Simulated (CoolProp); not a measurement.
A single-stage vapour-compression cycle with the fluid: evaporating at 234.15 K (dew point), condensing at 267.15 K (bubble point), superheat 0 K, subcooling 8 K, compressor efficiency 0.8, no pressure losses. The same conditions are run with several fluids, on thermodynamics alone (safety and materials aside).

The numbers come from the reference Helmholtz-energy equation of state of each fluid (carbonyl sulfide: Lemmon 2006; sulfur hexafluoride: Guder 2009; R125: Lemmon 2005; hydrogen sulfide: Lemmon 2006; ethylene: Smukala 2000; R1123: Akasaka 2020) in CoolProp.

| fluid | cooling COP | pressure ratio | discharge temperature (K) | refrigerating effect (kJ/kg) | volumetric capacity (kJ/m³) |
|---|---|---|---|---|---|
| carbonyl sulfide | 5.19 | 3.28 | (withheld) | 271 | 1440 |
| sulfur hexafluoride | 4.98 | 2.98 | 272.3 | (withheld) | 2440 |
| R125 | 5.16 | 3.56 | 276.0 | 130 | 1320 |
| hydrogen sulfide | 5.10 | 3.22 | 330.5 | 469 | 2300 |
| ethylene | 4.36 | 2.38 | 295.5 | 277 | 7650 |
| R1123 | 5.13 | 3.22 | 286.4 | 174 | (withheld) |

Q: Some entries are withheld; supply them.

A: 
- carbonyl sulfide, discharge temperature (K): 316.2
- sulfur hexafluoride, refrigerating effect (kJ/kg): 83.1
- R1123, volumetric capacity (kJ/m³): 2240
